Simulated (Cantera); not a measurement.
A Cantera script and what it prints.

```python
import numpy as np
import cantera as ct

gas_names = [...]  # 93 gases of nasa_gas.yaml made of C, H, N, Ti
cond_names = """
    C(gr) C6H6(L) C7H8(L) C8H18(L),n-octa Ti(a) Ti(b) Ti(L) TiC(s) TiC(L) TiN(s) TiN(L)
""".split()


# ... load() reads the species with a 1 bar reference pressure and builds the phases ...
atoms = {
    'Ti(NMe2)4': {'Ti': 1, 'C': 8, 'H': 24, 'N': 4},
    'CH4': {'C': 1, 'H': 4},
    'N2': {'N': 2},
}
top_T = {'C(gr)': 4500}  # K; cautious upper limits of use, not melting points


# ... equilibrate(T, P, feed) seeds the gas with the atoms and calls Mixture.equilibrate('TP', solver="vcs", rtol=1e-11, max_steps=5000) ...
results = []
feed = {'Ti(NMe2)4': 1, 'CH4': 2.2, 'N2': 67}  # mol
P = 12000  # Pa
for T in [1050, 1125, 1200, 1275, 1350, 1425, 1500, 1575, 1650, 1725, 1800, 1875, 1950, 2025]:
    mix = equilibrate(T, P, feed)
    results.append((T, P, feed, dict(zip(mix.species_names, mix.species_moles))))
    x = sorted(zip(gas.X, gas.species_names), reverse=True)
    print(f"T = {T:g} K  P = {P:g} Pa  gas = {mix.phase_moles(0):.4g} mol")
    print("   x: " + "  ".join(f"{s} {v:.3e}" for v, s in x if v > 1e-06))
    print("   condensed (mol): " + ("  ".join(f"{mix.phase(i).name} {mix.phase_moles(i):.4g}"
          for i in range(1, mix.n_phases) if mix.phase_moles(i) > 1e-12) or "none"))
```

It prints:

```
T = 1050 K  P = 12000 Pa  gas = 84.88 mol
   x: N2 8.070e-01  H2 1.927e-01  CH4 2.551e-04  HCN 4.386e-06  NH3 3.868e-06
   condensed (mol): C(gr) 10.18  TiN(s) 1
T = 1125 K  P = 12000 Pa  gas = 84.89 mol
   x: N2 8.069e-01  H2 1.929e-01  CH4 1.289e-04  HCN 1.211e-05  NH3 2.535e-06
   condensed (mol): C(gr) 10.19  TiN(s) 1
T = 1200 K  P = 12000 Pa  gas = 84.89 mol
   x: N2 8.069e-01  H2 1.930e-01  CH4 7.063e-05  HCN 2.941e-05  NH3 1.747e-06
   condensed (mol): C(gr) 10.19  TiN(s) 1
T = 1275 K  P = 12000 Pa  gas = 84.9 mol
   x: N2 8.068e-01  H2 1.931e-01  HCN 6.426e-05  CH4 4.145e-05  NH3 1.256e-06
   condensed (mol): C(gr) 10.19  TiN(s) 1
T = 1350 K  P = 12000 Pa  gas = 84.9 mol
   x: N2 8.068e-01  H2 1.931e-01  HCN 1.286e-04  CH4 2.578e-05  H 3.023e-06  HNC 1.263e-06
   condensed (mol): C(gr) 10.19  TiN(s) 1
T = 1425 K  P = 12000 Pa  gas = 84.9 mol
   x: N2 8.067e-01  H2 1.930e-01  HCN 2.390e-04  CH4 1.684e-05  H 8.651e-06  HNC 3.122e-06
   condensed (mol): C(gr) 10.18  TiN(s) 1
T = 1500 K  P = 12000 Pa  gas = 84.9 mol
   x: N2 8.066e-01  H2 1.929e-01  HCN 4.170e-04  H 2.232e-05  CH4 1.148e-05  HNC 7.039e-06  C2H2,acetylene 1.741e-06
   condensed (mol): C(gr) 10.16  TiN(s) 1
T = 1575 K  P = 12000 Pa  gas = 84.9 mol
   x: N2 8.065e-01  H2 1.928e-01  HCN 6.896e-04  H 5.267e-05  HNC 1.468e-05  CH4 8.109e-06  C2H2,acetylene 4.067e-06
   condensed (mol): C(gr) 10.14  TiN(s) 1
T = 1650 K  P = 12000 Pa  gas = 84.9 mol
   x: N2 8.062e-01  H2 1.925e-01  HCN 1.088e-03  H 1.151e-04  HNC 2.859e-05  C2H2,acetylene 8.782e-06  CH4 5.911e-06
   condensed (mol): C(gr) 10.1  TiN(s) 1
T = 1725 K  P = 12000 Pa  gas = 85.41 mol
   x: N2 8.070e-01  H2 1.910e-01  HCN 1.646e-03  H 2.343e-04  HNC 5.238e-05  C2H2,acetylene 1.760e-05  CH4 4.373e-06
   condensed (mol): C(gr) 9.052  TiC(s) 1
T = 1800 K  P = 12000 Pa  gas = 85.42 mol
   x: N2 8.065e-01  H2 1.905e-01  HCN 2.407e-03  H 4.511e-04  HNC 9.132e-05  C2H2,acetylene 3.341e-05  CH4 3.350e-06
   condensed (mol): C(gr) 8.981  TiC(s) 1
T = 1875 K  P = 12000 Pa  gas = 85.43 mol
   x: N2 8.059e-01  H2 1.897e-01  HCN 3.409e-03  H 8.242e-04  HNC 1.521e-04  C2H2,acetylene 6.010e-05  CH4 2.617e-06
   condensed (mol): C(gr) 8.885  TiC(s) 1
T = 1950 K  P = 12000 Pa  gas = 85.46 mol
   x: N2 8.049e-01  H2 1.886e-01  HCN 4.695e-03  H 1.437e-03  HNC 2.431e-04  C2H2,acetylene 1.031e-04  CH4 2.077e-06
   condensed (mol): C(gr) 8.76  TiC(s) 1
T = 2025 K  P = 12000 Pa  gas = 85.5 mol
   x: N2 8.037e-01  H2 1.871e-01  HCN 6.301e-03  H 2.403e-03  HNC 3.745e-04  C2H2,acetylene 1.693e-04  CN 2.017e-06  C2N2 1.845e-06  CH4 1.670e-06
   condensed (mol): C(gr) 8.6  TiC(s) 1
```

Method: chemical equilibrium by Gibbs-energy minimisation in Cantera with the NASA 1993 tables (ideal gas, pure condensed phases). The feed counts by its element totals alone. TiN, TiC: taken at fixed stoichiometry. Condensed phases not in the tables: solid solutions among these carbides, nitrides and lower oxides.
